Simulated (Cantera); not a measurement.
Feed: 1 mol Si2H6, 0.72 mol CO2.

Method: chemical equilibrium by Gibbs-energy minimisation in Cantera with the NASA 1993 tables (ideal gas, pure condensed phases). Candidate condensed phases: C, C6H6, C7H8, C8H18, H2O, Si, SiC, SiO2; 123 gas species. The feed counts by its element totals alone. Each liquid is taken as pure. Mutual solubility and eutectic melting of coexisting phases are not modelled. The tables hold silica as quartz up to 1696 K and as liquid above; real silica turns to tridymite and cristobalite and melts near 1996 K. Equilibrium is a limit: real reactors are often held back by kinetics, nucleation or transport.

### Question
What condenses at these points (T in K, P in Pa): (1850, 8400); (850, 29000); (1750, 59); (1450, 17); (1550, 710); (950, 210); (1450, 59)?

### Answer
```json
[
 {"T (K)": "1850", "P in Pa": "8400", "condensed phases": "Si + SiC", "Si condensed (%)": "36.9"},
 {"T (K)": "850", "P in Pa": "29000", "condensed phases": "Si + SiC + SiO2", "Si condensed (%)": "100.0"},
 {"T (K)": "1750", "P in Pa": "59", "condensed phases": "Si + SiC", "Si condensed (%)": "32.5"},
 {"T (K)": "1450", "P in Pa": "17", "condensed phases": "SiC", "Si condensed (%)": "32.0"},
 {"T (K)": "1550", "P in Pa": "710", "condensed phases": "Si + SiC + SiO2", "Si condensed (%)": "67.7"},
 {"T (K)": "950", "P in Pa": "210", "condensed phases": "Si + SiC + SiO2", "Si condensed (%)": "100.0"},
 {"T (K)": "1450", "P in Pa": "59", "condensed phases": "SiC + SiO2", "Si condensed (%)": "36.2"}
]
```
